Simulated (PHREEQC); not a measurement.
0.02 g of hydrous ferric oxide (600 m²/g; 0.2 weak and 0.005 strong sites per Fe, Dzombak-Morel constants, diffuse double layer) in 1 kg of water with 0.005 mol/kgw of an inert sodium salt and 5.2e-06 mol ZnCl2, 9.8e-06 mol BaCl2 and 0.0001 mol Ag2SO4, at 25 °C; the pH is set by adding NaOH or the inert anion's acid. Oxygen alone is held at its pressure in air (log pO2 = -0.68). CO2 from the air is kept out. Nothing may precipitate in this run.

Computed with PHREEQC (ion-association model, wateq4f.dat).

```json
[
 {"pH": "3", "Zn sorbed (%)": "0.0", "Ba sorbed (%)": "0.0", "S sorbed (%)": "20.5", "Ag sorbed (%)": "0.0"},
 {"pH": "3.5", "Zn sorbed (%)": "0.0", "Ba sorbed (%)": "0.0", "S sorbed (%)": "20.4", "Ag sorbed (%)": "0.0"},
 {"pH": "4", "Zn sorbed (%)": "0.0", "Ba sorbed (%)": "0.0", "S sorbed (%)": "19.8", "Ag sorbed (%)": "0.0"},
 {"pH": "4.5", "Zn sorbed (%)": "0.0", "Ba sorbed (%)": "0.0", "S sorbed (%)": "18.3", "Ag sorbed (%)": "0.0"},
 {"pH": "5", "Zn sorbed (%)": "0.3", "Ba sorbed (%)": "0.0", "S sorbed (%)": "15.5", "Ag sorbed (%)": "0.0"},
 {"pH": "5.5", "Zn sorbed (%)": "1.8", "Ba sorbed (%)": "0.0", "S sorbed (%)": "11.7", "Ag sorbed (%)": "0.2"},
 {"pH": "6", "Zn sorbed (%)": "5.1", "Ba sorbed (%)": "0.0", "S sorbed (%)": "7.6", "Ag sorbed (%)": "0.3"},
 {"pH": "6.5", "Zn sorbed (%)": "11.0", "Ba sorbed (%)": "0.0", "S sorbed (%)": "4.0", "Ag sorbed (%)": "0.4"},
 {"pH": "7", "Zn sorbed (%)": "27.4", "Ba sorbed (%)": "0.0", "S sorbed (%)": "1.4", "Ag sorbed (%)": "0.4"},
 {"pH": "7.5", "Zn sorbed (%)": "63.4", "Ba sorbed (%)": "0.0", "S sorbed (%)": "0.3", "Ag sorbed (%)": "0.8"},
 {"pH": "8", "Zn sorbed (%)": "90.4", "Ba sorbed (%)": "0.0", "S sorbed (%)": "0.1", "Ag sorbed (%)": "1.6"},
 {"pH": "8.5", "Zn sorbed (%)": "97.2", "Ba sorbed (%)": "0.1", "S sorbed (%)": "0.0", "Ag sorbed (%)": "3.8"},
 {"pH": "9", "Zn sorbed (%)": "97.4", "Ba sorbed (%)": "0.3", "S sorbed (%)": "0.0", "Ag sorbed (%)": "7.8"},
 {"pH": "9.5", "Zn sorbed (%)": "93.1", "Ba sorbed (%)": "0.9", "S sorbed (%)": "0.0", "Ag sorbed (%)": "12.4"},
 {"pH": "10", "Zn sorbed (%)": "74.6", "Ba sorbed (%)": "1.7", "S sorbed (%)": "0.0", "Ag sorbed (%)": "16.1"},
 {"pH": "10.5", "Zn sorbed (%)": "36.3", "Ba sorbed (%)": "3.4", "S sorbed (%)": "0.0", "Ag sorbed (%)": "19.0"},
 {"pH": "11", "Zn sorbed (%)": "7.4", "Ba sorbed (%)": "5.5", "S sorbed (%)": "0.0", "Ag sorbed (%)": "20.5"}
]
```

Along this series the solution becomes supersaturated in solids that the run did not let form, among them Barite, Cerargyrite, Ag2O. The oxide is taken as insoluble; below pH 4 it would dissolve.
